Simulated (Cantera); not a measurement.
Standard-state values (1 bar) from the NASA 1993 polynomials, evaluated with Cantera. Values are per mole of reaction as written; species without (g) are pure solids or liquids, kept so even where they would boil at 1 bar. VN, VO: taken at fixed stoichiometry.

5 VO + 3 N(g) → 3 VN + V2O5

| T (K) | ΔH° (kJ) | ΔS° (J/K) | ΔG° (kJ) | log10 K | condensed phases |
|---|---|---|---|---|---|
| 300 | (withheld) | (withheld) | (withheld) | (withheld) | VO(s), VN(s), V2O5(s) |
| 1748 | (withheld) | (withheld) | (withheld) | (withheld) | VO(s), VN(s), V2O5(l) |
| 1848 | -1438.8 | -391.4 | -715.6 | 20.23 | VO(s), VN(s), V2O5(l) |
| 1948 | (withheld) | (withheld) | (withheld) | (withheld) | VO(s), VN(s), V2O5(l) |
| 2048 | -1450.1 | -397.2 | -636.7 | 16.24 | VO(s), VN(s), V2O5(l) |
| 2148 | -1722.2 | -529.1 | -585.8 | 14.24 | VO(l), VN(s), V2O5(l) |
| 2248 | (withheld) | (withheld) | (withheld) | (withheld) | VO(l), VN(s), V2O5(l) |

Q: What belongs in the gaps?

A: 
- 300, ΔH° (kJ): -1461.3
- 300, ΔS° (J/K): -413.1
- 300, ΔG° (kJ): -1337.3
- 300, log10 K: 232.85
- 1748, ΔH° (kJ): -1433.9
- 1748, ΔS° (J/K): -388.6
- 1748, ΔG° (kJ): -754.6
- 1748, log10 K: 22.55
- 1948, ΔH° (kJ): -1444.2
- 1948, ΔS° (J/K): -394.2
- 1948, ΔG° (kJ): -676.3
- 1948, log10 K: 18.13
- 2248, ΔH° (kJ): -1721.0
- 2248, ΔS° (J/K): -528.5
- 2248, ΔG° (kJ): -532.9
- 2248, log10 K: 12.38
